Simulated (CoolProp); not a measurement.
The fluid at 298.15 K and 0.169 MPa expands adiabatically to 0.0516 MPa with isentropic efficiency 0.85. The same conditions are run with several fluids, on thermodynamics alone (safety and materials aside).

Model: reference Helmholtz-energy equation of state of each fluid (propylene: Lemmon 2013; chloromethane (R40): Thol 2014; R1123: Akasaka 2020; carbonyl sulfide: Lemmon 2006; R410A: Lemmon 2003), in CoolProp. Blends and air are pseudo-pure fits.

Rank propylene, chloromethane (R40), R1123, carbonyl sulfide, R410A by work (kJ/kg), highest first.

propylene (53.9), chloromethane (R40) (42.6), carbonyl sulfide (36.3), R410A (31.0), R1123 (27.9)

| fluid | final temperature (K) | final density (kg/m³) |
|---|---|---|
| propylene | 259.5 | 1.02 |
| chloromethane (R40) | 240.2 | 1.33 |
| R1123 | 262.3 | 1.96 |
| carbonyl sulfide | 241.7 | 1.56 |
| R410A | 256.3 | 1.78 |
